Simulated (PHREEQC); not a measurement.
Solution A (0.017 mol/kgw NiCl2, 4.1e-05 mol/kgw H3BO3 and 0.024 mol/kgw FeSO4) is mixed with solution B (0.027 mol MgCl2, 0.0003 mol CO2 and 5e-06 mol H4SiO4 per kg of water) at 20 °C; shares are by mass of water, 1 kg in all. No oxygen is let in. No CO2 enters from the air. Nothing may precipitate in this run.

Model: ion-association model, wateq4f.dat, run in PHREEQC.

```csv
share of solution B,pH,Mg+2 (mol/kgw),CO2 (mol/kgw),Fe+2 (mol/kgw),Ni+2 (mol/kgw)
0,5.93,0,0,0.0179,0.0123
0.05,5.49,0.000965,1.04e-5,0.0172,0.0118
0.1,…,0.00196,2.31e-5,0.0164,0.0113
0.15,5.26,0.00298,3.65e-5,0.0157,0.0108
0.2,5.20,…,5.02e-5,0.0149,0.0103
0.25,5.15,0.00511,6.41e-5,0.0142,0.00977
0.3,5.11,0.00623,7.82e-5,0.0134,0.00922
0.35,5.08,0.00739,9.25e-5,0.0126,0.00867
0.4,5.05,0.00858,0.000107,0.0118,0.00810
0.45,5.03,0.00982,0.000121,0.0109,0.00752
0.5,5.01,0.0111,0.000136,0.0101,0.00693
0.55,4.99,0.0124,0.000151,0.00917,0.00632
0.6,4.98,0.0138,0.000165,0.00827,0.00570
0.65,4.96,…,0.000180,0.00733,0.00505
0.7,4.95,0.0167,0.000195,0.00638,0.00439
0.75,4.94,0.0183,0.000210,0.00539,0.00372
0.8,4.93,0.0199,0.000225,0.00438,0.00302
0.85,4.93,0.0215,0.000240,0.00333,0.00230
0.9,4.92,…,0.000255,0.00226,0.00155
0.95,4.92,0.0251,0.000270,0.00115,0.000789
1,4.92,0.0270,0.000286,0,0
```

Q: Some entries are withheld; supply them.

A: 
- 0.1, pH: 5.35
- 0.2, Mg+2 (mol/kgw): 0.00403
- 0.65, Mg+2 (mol/kgw): 0.0152
- 0.9, Mg+2 (mol/kgw): 0.0233

Complexes and solids missing from the database can't appear.
